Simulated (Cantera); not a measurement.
Charge: 1 mol TiO2, 11 mol CO, 0.26 mol N2, equilibrated at 2302 °C and 1.70 mbar.

These are equilibrium values from Cantera (NASA tables, ideal gas, pure condensed phases), not measurements of a reactor. Kinetics and transport are ignored.

| species | before | after |
|---|---|---|
| CO | 0.871 | 0.954 |
| N2 | 0.0208 | 0.0231 |
| CO2 | 0.0150 | 0.0220 |
| TiO2 | 0.0529 | 0.000786 |
| TiO | 0.0276 | 0.000141 |
| O | 0.0114 | 0.000109 |
| Ti | 5.37e-5 | 5.16e-8 |
| O2 | 0.000515 | 5.45e-6 |
| NO | 0.000210 | 9.75e-6 |
| Ti4O7(l), mol | 0 | 0.247 |
Gas species are given as mole fractions.

Problem. Which change was made?
A. temperature from 2302 °C to 1875 °C
B. pressure from 1.70 mbar to 0.133 bar
C. CO from 11 to 1.6 mol
D. CO from 11 to 2.4 mol

Solution. A, temperature from 2302 °C to 1875 °C. Condensed phases not in the tables: Magnéli phases beyond Ti4O7
